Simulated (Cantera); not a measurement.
Feed: 1 mol acetone, 0.11 mol CO2, 14 mol N2, at 1330 Pa.

These are equilibrium values from Cantera (NASA tables, ideal gas, pure condensed phases), not measurements of a reactor. Candidate condensed phases: C, C6H6, C7H8, C8H18, H2O; 136 gas species. The feed counts by its element totals alone. Equilibrium is a limit: real reactors are often held back by kinetics, nucleation or transport. All values below are at 952 °C.

Base state: N2 0.768, H2 0.165, CO 0.0670, HCN 3.48e-5 (mole fractions); condensed: C(graphite).

Task: What changes in the equilibrium state with this change: acetone replaced by C3H6?

Result: 
```tsv
species	before	after
N2	0.768	0.813
H2	0.165	0.174
CO	0.0670	0.0128
HCN	3.48e-5	3.68e-5
C(graphite), mol	1.89	2.89
```
